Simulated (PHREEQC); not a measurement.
PHREEQC input (ion-association model, phreeqc.dat):

```
SOLUTION 1
  temp 63
  units mol/kgw
  pH 7 charge
  Cl 0.24
  Zn 0.12
  Br 0.061
  Li 0.061
  B 0.00151
  F 0.0056
END
```

Output (species under 1e-12 mol/kgw left out):

```
Initial solution 1.

-----------------------------Solution composition------------------------------

	Elements           Molality       Moles

	B                 1.510e-03   1.510e-03
	Br                6.100e-02   6.100e-02
	Cl                2.400e-01   2.400e-01
	F                 5.600e-03   5.600e-03
	Li                6.100e-02   6.100e-02
	Zn                1.200e-01   1.200e-01

----------------------------Description of solution----------------------------

                                       pH  =   2.850      Charge balance
                                       pe  =   4.000
    Specific Conductance (µS/cm,  63°C)  = 41229
                        Density (g/cm³)  =   0.99941
                               Volume (L)  =   1.02244
                        Activity of water  =   0.993
                 Ionic strength (mol/kgw)  =   3.298e-01
                       Mass of water (kg)  =   1.000e+00
                 Total alkalinity (eq/kg)  =  -5.600e-03
                       Temperature (°C)  =  63.00
                  Electrical balance (eq)  =   1.446e-14
 Percent error, 100*(Cat-|An|)/(Cat+|An|)  =   0.00
                               Iterations  =  10
                                  Total H  = 1.110210e+02
                                  Total O  = 5.550998e+01

----------------------------Distribution of species----------------------------

                                               Log       Log       Log    mole V
   Species          Molality    Activity  Molality  Activity     Gamma  cm³/mol

   H+              1.844e-03   1.413e-03    -2.734    -2.850    -0.116      0.00
   OH-             1.228e-10   7.955e-11    -9.911   -10.099    -0.189     -2.93
   H2O             5.551e+01   9.925e-01     1.744    -0.003     0.000     18.35
B             1.510e-03
   H3BO3           1.186e-03   1.280e-03    -2.926    -2.893     0.033     41.19
   BF4-            1.960e-04   1.400e-04    -3.708    -3.854    -0.146     (0)
   BF2(OH)2-       7.879e-05   5.629e-05    -4.104    -4.250    -0.146     (0)
   BF3OH-          4.842e-05   3.459e-05    -4.315    -4.461    -0.146     (0)
   BF(OH)3-        7.402e-07   5.288e-07    -6.131    -6.277    -0.146     (0)
   H2BO3-          1.349e-09   9.639e-10    -8.870    -9.016    -0.146     (0)
Br            6.100e-02
   Br-             6.075e-02   3.833e-02    -1.216    -1.417    -0.200     25.71
   ZnBr+           2.430e-04   1.736e-04    -3.614    -3.760    -0.146     (0)
   ZnBr2           2.455e-06   2.649e-06    -5.610    -5.577     0.033     (0)
Cl            2.400e-01
   Cl-             1.901e-01   1.255e-01    -0.721    -0.901    -0.180     18.67
   ZnCl+           3.878e-02   2.572e-02    -1.411    -1.590    -0.178      8.80
   ZnCl2           3.588e-03   3.871e-03    -2.445    -2.412     0.033     53.91
   ZnCl3-          1.006e-03   6.674e-04    -2.997    -3.176    -0.178     16.93
   ZnCl4-2         2.412e-04   5.484e-05    -3.618    -4.261    -0.643    151.80
   ZnOHCl          4.660e-08   5.028e-08    -7.332    -7.299     0.033     (0)
F             5.600e-03
   HF              2.978e-03   3.213e-03    -2.526    -2.493     0.033     13.62
   F-              1.126e-03   7.293e-04    -2.949    -3.137    -0.189     -1.17
   ZnF+            3.794e-04   2.710e-04    -3.421    -3.567    -0.146     (0)
   BF4-            1.960e-04   1.400e-04    -3.708    -3.854    -0.146     (0)
   BF2(OH)2-       7.879e-05   5.629e-05    -4.104    -4.250    -0.146     (0)
   BF3OH-          4.842e-05   3.459e-05    -4.315    -4.461    -0.146     (0)
   HF2-            1.442e-05   1.030e-05    -4.841    -4.987    -0.146     23.31
   BF(OH)3-        7.402e-07   5.288e-07    -6.131    -6.277    -0.146     (0)
Li            6.100e-02
   Li+             6.100e-02   4.354e-02    -1.215    -1.361    -0.146     -1.56
Zn            1.200e-01
   Zn+2            7.576e-02   1.722e-02    -1.121    -1.764    -0.643    -26.06
   ZnCl+           3.878e-02   2.572e-02    -1.411    -1.590    -0.178      8.80
   ZnCl2           3.588e-03   3.871e-03    -2.445    -2.412     0.033     53.91
   ZnCl3-          1.006e-03   6.674e-04    -2.997    -3.176    -0.178     16.93
   ZnF+            3.794e-04   2.710e-04    -3.421    -3.567    -0.146     (0)
   ZnBr+           2.430e-04   1.736e-04    -3.614    -3.760    -0.146     (0)
   ZnCl4-2         2.412e-04   5.484e-05    -3.618    -4.261    -0.643    151.80
   ZnBr2           2.455e-06   2.649e-06    -5.610    -5.577     0.033     (0)
   ZnOH+           2.394e-07   1.710e-07    -6.621    -6.767    -0.146     (0)
   ZnOHCl          4.660e-08   5.028e-08    -7.332    -7.299     0.033     (0)

------------------------------Saturation indices-------------------------------

  Phase               SI** log IAP   log K(336 K,   1 atm)

  H2(g)           -13.86    -17.00   -3.14  H2
  H2O(g)           -0.65     -0.00    0.65  H2O
  O2(g)           -44.45    -47.52   -3.07  O2
  Zn(OH)2(e)       -7.57      3.93   11.50  Zn(OH)2

**For a gas, SI = log10(fugacity). Fugacity = pressure * phi / 1 atm.
  For ideal gases, phi = 1.
```

Precipitation was switched off in this run. Species that the database lacks are ignored. Away from 25 °C the constants follow the database's enthalpies or fits; those with neither stay at their 25 °C values. Real BF4- forms and hydrolyses slowly; the run takes it at equilibrium. Rows of some solids may be left out of the saturation table. The pe isn't typed and stays at its default of 4, so the indices of metals, sulfur and redox gases mean little. The printed conductance leaves out ions that have no diffusion coefficient in the database. Solids whose constants lack an enthalpy keep their 25 °C log K in the table.
